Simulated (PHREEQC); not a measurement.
Consider water at 72 °C with 1.2 mmol/kgw MnSO4 and 120 mmol/kgw SrBr2. Closed to the air; pH follows from the charge balance.

The numbers come from PHREEQC with the ion-association model, wateq4f.dat.

The pH comes out as 6.19. The ionic strength is 0.362 mol/kgw and the activity of water is 0.994.

```json
[
 {"species": "Br-", "molality": "0.240", "activity": "0.170", "log γ": "-0.150"},
 {"species": "Sr+2", "molality": "0.119", "activity": "0.0293", "log γ": "-0.609"},
 {"species": "Mn+2", "molality": "0.00119", "activity": "0.000293", "log γ": "-0.609"},
 {"species": "SrSO4", "molality": "0.000758", "activity": "0.000824", "log γ": "0.036"},
 {"species": "SO4-2", "molality": "0.000432", "activity": "8.94e-5", "log γ": "-0.685"},
 {"species": "MnSO4", "molality": "9.29e-6", "activity": "1.01e-5", "log γ": "0.036"},
 {"species": "H+", "molality": "8.52e-7", "activity": "6.47e-7", "log γ": "-0.119"},
 {"species": "MnOH+", "molality": "4.66e-7", "activity": "3.17e-7", "log γ": "-0.168"},
 {"species": "OH-", "molality": "4.10e-7", "activity": "2.61e-7", "log γ": "-0.197"},
 {"species": "HSO4-", "molality": "2.76e-8", "activity": "1.84e-8", "log γ": "-0.176"},
 {"species": "SrOH+", "molality": "3.40e-9", "activity": "2.31e-9", "log γ": "-0.168"}
]
```

Precipitation was switched off in this run. Saturation is exceeded, for instance for Celestite; the values hold only as long as no solid forms. Complexes and solids missing from the database can't appear. At this temperature some constants are extrapolated from 25 °C, and those without enthalpy data are left unchanged.
